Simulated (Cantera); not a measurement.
Cantera with NASA thermochemical tables; ideal gases at 1 bar, condensed phases pure. Values are per mole of reaction as written; species without (g) are pure solids or liquids, kept so even where they would boil at 1 bar. VO: taken at fixed stoichiometry.

**Question.** Between 875 and 1225 K, where is each reaction favourable under standard conditions?
- 5 VO → 3 V + V₂O₅

**Answer.** 
- 5 VO → 3 V + V₂O₅: ΔG° is 596 kJ at 875 K and 577 kJ at 1225 K; it stays positive (K < 1). ΔH° is 653 kJ and ΔS° 62 J/K at 1225 K.
